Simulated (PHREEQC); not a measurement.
Make-up at 25 °C: 0.011 mol HF, 0.0016 mol (CH3)4NF, 6.8e-07 mol H4SiO4 and 0.031 mol H3PO4 per kg of water. It is in equilibrium with CO2 at log p = -3.4 (atm). Otherwise closed; pH follows from the charge balance.

Equilibrium calculation in PHREEQC: ion-association model, phreeqc.dat.

```json
[
 {"quantity": "pH", "before": "1.96", "after": "2.73"},
 {"quantity": "ionic strength (mol/kgw)", "before": "0.0136", "after": "0.00356"},
 {"quantity": "HF (mol/kgw)", "before": "0.0117", "after": "0.00892"},
 {"quantity": "F- (mol/kgw)", "before": "0.000813", "after": "0.00344"},
 {"quantity": "HF2- (mol/kgw)", "before": "3.65e-5", "after": "0.000118"},
 {"quantity": "HCO3- (mol/kgw)", "before": "6.20e-10", "after": "3.48e-9"},
 {"quantity": "SI of Quartz (SiO2)", "before": "-5.86", "after": "-6.59"}
]
```

Problem. What was changed between the two runs?
A) temperature from 25 to 80 °C
B) HF replaced by NH4HF2 at the same molality
C) HF left out
D) 0.013 mol/kgw NaHCO3 added
E) H3PO4 left out

Solution. E, H3PO4 left out

This is a speciation only: nothing precipitates in the calculation. (CH3)4N+ isn't in the database: it is added as a free cation with an ion size of 4 Å. SiF6-2 is the database's only silicon fluoride.
